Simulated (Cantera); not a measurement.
## Reactions in the system H-N-O-V

Cantera with NASA thermochemical tables; ideal gases at 1 bar, condensed phases pure. Values are per mole of reaction as written; species without (g) are pure solids or liquids, kept so even where they would boil at 1 bar. VN, VO: taken at fixed stoichiometry.

9 OH(g) + 3 VN ⇌ 3 VO + 3 NH3(g) + 2 O3(g)

```json
[
 {"T (K)": "1100", "ΔH° (kJ)": "-857.2", "ΔS° (J/K)": "-613.4", "ΔG° (kJ)": "-182.5", "log10 K": "8.67", "condensed phases": "VN(s), VO(s)"},
 {"T (K)": "1200", "ΔH° (kJ)": "-854.3", "ΔS° (J/K)": "-610.8", "ΔG° (kJ)": "-121.3", "log10 K": "5.28", "condensed phases": "VN(s), VO(s)"},
 {"T (K)": "1300", "ΔH° (kJ)": "-850.9", "ΔS° (J/K)": "-608.1", "ΔG° (kJ)": "-60.4", "log10 K": "2.43", "condensed phases": "VN(s), VO(s)"},
 {"T (K)": "1400", "ΔH° (kJ)": "-847.2", "ΔS° (J/K)": "-605.3", "ΔG° (kJ)": "0.3", "log10 K": "-0.01", "condensed phases": "VN(s), VO(s)"},
 {"T (K)": "1500", "ΔH° (kJ)": "-842.9", "ΔS° (J/K)": "-602.4", "ΔG° (kJ)": "60.7", "log10 K": "-2.11", "condensed phases": "VN(s), VO(s)"},
 {"T (K)": "1600", "ΔH° (kJ)": "-838.0", "ΔS° (J/K)": "-599.2", "ΔG° (kJ)": "120.8", "log10 K": "-3.94", "condensed phases": "VN(s), VO(s)"},
 {"T (K)": "1700", "ΔH° (kJ)": "-832.6", "ΔS° (J/K)": "-595.9", "ΔG° (kJ)": "180.5", "log10 K": "-5.55", "condensed phases": "VN(s), VO(s)"},
 {"T (K)": "1800", "ΔH° (kJ)": "-826.5", "ΔS° (J/K)": "-592.5", "ΔG° (kJ)": "239.9", "log10 K": "-6.96", "condensed phases": "VN(s), VO(s)"},
 {"T (K)": "1900", "ΔH° (kJ)": "-819.8", "ΔS° (J/K)": "-588.8", "ΔG° (kJ)": "299.0", "log10 K": "-8.22", "condensed phases": "VN(s), VO(s)"},
 {"T (K)": "2000", "ΔH° (kJ)": "-812.4", "ΔS° (J/K)": "-585.1", "ΔG° (kJ)": "357.7", "log10 K": "-9.34", "condensed phases": "VN(s), VO(s)"},
 {"T (K)": "2100", "ΔH° (kJ)": "-642.8", "ΔS° (J/K)": "-502.8", "ΔG° (kJ)": "413.1", "log10 K": "-10.28", "condensed phases": "VN(s), VO(l)"}
]
```
